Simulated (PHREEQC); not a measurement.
Solution (25 °C): 0.042 mol HF, 0.025 mol (CH3)4NF and 0.0058 mol H3PO4 per kg of water. Closed to the air; pH follows from the charge balance.

All values are PHREEQC results (ion-association model, phreeqc.dat), not measurements.

Precipitation was switched off in this run.

### Question
Predict the pH, ionic strength.

### Answer
pH 2.76; ionic strength 0.0270 mol/kgw.

### Question
In which forms is F present?

### Answer
HF 62 %, F- 29 %, HF2- 9.1 % of the F.

Species that the database lacks are ignored. (CH3)4N+ isn't in the database: it is added as a free cation with an ion size of 4 Å.
